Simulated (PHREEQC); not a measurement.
Predominance of Fe at 10 °C: total Fe 1e-06 mol/kgw, in an inert sodium salt; pH is set by adding NaOH or an inert acid, and the ionic strength runs from 0.0010 to 0.12 mol/kgw over the map. No CO2 enters from the air. The second axis is pe, inside the stability field of water, with full redox equilibrium. The run lets Hematite, Magnetite precipitate or redissolve, and no other solid.  Each point names the form that holds most of the Fe.

Computed with PHREEQC (ion-association model, wateq4f.dat).

At pe = 11, how does the predominant form change with pH (grid from 1 to 10, step 1)?

Fe+2 at pH 1 to 2; Hematite (solid) at pH 3 to 10.

At pe = 7, how does the predominant form change with pH (grid from 1 to 13, step 1)?

Fe+2 at pH 1 to 3; Hematite (solid) at pH 4 to 13.

Phases and species missing from the database can't appear, and slow reactions may keep a real system off this map. Away from 25 °C the constants follow the database's enthalpies or fits; those with neither stay at their 25 °C values. Solid Fe(OH)2 and iron metal are not in the database.
